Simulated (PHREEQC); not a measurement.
Part of a PHREEQC output (ion-association model, wateq4f.dat) (species under 1e-09 mol/kgw left out):

```
Initial solution 1.

-----------------------------Solution composition------------------------------

	Elements           Molality       Moles

	Cl                8.920e-03   8.920e-03
	Fe(3)             8.400e-04   8.400e-04
	K                 6.400e-03   6.400e-03
	S(6)              7.300e-03   7.300e-03
	Tma               1.000e-02   1.000e-02

----------------------------Description of solution----------------------------

                                       pH  =   2.498      Charge balance
                                       pe  =   4.000
                        Activity of water  =   0.999
                 Ionic strength (mol/kgw)  =   2.650e-02
                       Mass of water (kg)  =   1.000e+00
                 Total alkalinity (eq/kg)  =  -6.280e-03
                       Temperature (°C)  =  25.00
                  Electrical balance (eq)  =   1.214e-17
 Percent error, 100*(Cat-|An|)/(Cat+|An|)  =   0.00
                               Iterations  =  11
                                  Total H  = 1.110172e+02
                                  Total O  = 5.553549e+01

----------------------------Distribution of species----------------------------

                                               Log       Log       Log    mole V
   Species          Molality    Activity  Molality  Activity     Gamma  cm³/mol

   H+              3.611e-03   3.174e-03    -2.442    -2.498    -0.056      0.00
   H2O             5.551e+01   9.994e-01     1.744    -0.000     0.000     18.07
Cl            8.920e-03
   Cl-             8.912e-03   7.594e-03    -2.050    -2.120    -0.070     (0)
   FeCl+2          7.352e-06   4.022e-06    -5.134    -5.396    -0.262     (0)
   FeCl2+          1.593e-07   1.364e-07    -6.798    -6.865    -0.067     (0)
Fe(3)         8.400e-04
   FeSO4+          6.551e-04   5.634e-04    -3.184    -3.249    -0.066     (0)
   FeOH+2          6.518e-05   3.565e-05    -4.186    -4.448    -0.262     (0)
   Fe+3            5.603e-05   1.754e-05    -4.252    -4.756    -0.504     (0)
   Fe(SO4)2-       4.217e-05   3.611e-05    -4.375    -4.442    -0.067     (0)
   FeHSO4+2        8.903e-06   4.788e-06    -5.050    -5.320    -0.269     (0)
   FeCl+2          7.352e-06   4.022e-06    -5.134    -5.396    -0.262     (0)
   Fe(OH)2+        4.312e-06   3.717e-06    -5.365    -5.430    -0.064     (0)
   Fe2(OH)2+4      4.090e-07   3.421e-08    -6.388    -7.466    -1.078     (0)
   FeCl2+          1.593e-07   1.364e-07    -6.798    -6.865    -0.067     (0)
   Fe3(OH)4+5      1.282e-09   2.657e-11    -8.892   -10.576    -1.684     (0)
K             6.400e-03
   K+              6.272e-03   5.344e-03    -2.203    -2.272    -0.070     (0)
   KSO4-           1.276e-04   1.100e-04    -3.894    -3.959    -0.064     (0)
S(6)          7.300e-03
   SO4-2           5.369e-03   2.930e-03    -2.270    -2.533    -0.263     (0)
   HSO4-           1.055e-03   9.041e-04    -2.977    -3.044    -0.067     (0)
   FeSO4+          6.551e-04   5.634e-04    -3.184    -3.249    -0.066     (0)
   KSO4-           1.276e-04   1.100e-04    -3.894    -3.959    -0.064     (0)
   Fe(SO4)2-       4.217e-05   3.611e-05    -4.375    -4.442    -0.067     (0)
   FeHSO4+2        8.903e-06   4.788e-06    -5.050    -5.320    -0.269     (0)
Tma           1.000e-02
   Tma+            1.000e-02   8.543e-03    -2.000    -2.068    -0.068     (0)

------------------------------Saturation indices-------------------------------

  Phase               SI** log IAP   log K(298 K,   1 atm)

  Fe(OH)2.7Cl.3     4.39      1.35   -3.04  Fe(OH)2.7Cl0.3
  Fe(OH)3(a)       -2.15      2.74    4.89  Fe(OH)3
  Goethite          3.74      2.74   -1.00  FeOOH
  H2(g)           -13.00    -16.15   -3.15  H2
  H2O(g)           -1.51     -0.00    1.51  H2O
  Hematite          9.49      5.48   -4.01  Fe2O3
  Jarosite-K        2.59     -6.62   -9.21  KFe3(SO4)2(OH)6
  JarositeH        -1.45     -6.84   -5.39  (H3O)Fe3(SO4)2(OH)6
  Maghemite        -0.91      5.48    6.39  Fe2O3
  O2(g)           -57.19    -60.09   -2.89  O2

**For a gas, SI = log10(fugacity). Fugacity = pressure * phi / 1 atm.
  For ideal gases, phi = 1.
```

**Question.** What share of the Fe does its main species hold, and what mean charge does dissolved Fe carry?

**Answer.** FeSO4+ holds 78 % of the Fe; over all its species the charge per Fe is 1.13.

No solid was allowed to form. The solution is supersaturated, for example in Jarosite-K, Hematite (slow to form), so a real one may precipitate; this is no full list. Complexes and solids missing from the database can't appear. (CH3)4N+ isn't in the database: it is added as a free cation with an ion size of 4 Å. Rows of some solids may be left out of the saturation table. The pe isn't typed and stays at its default of 4, so the indices of metals, sulfur and redox gases mean little.
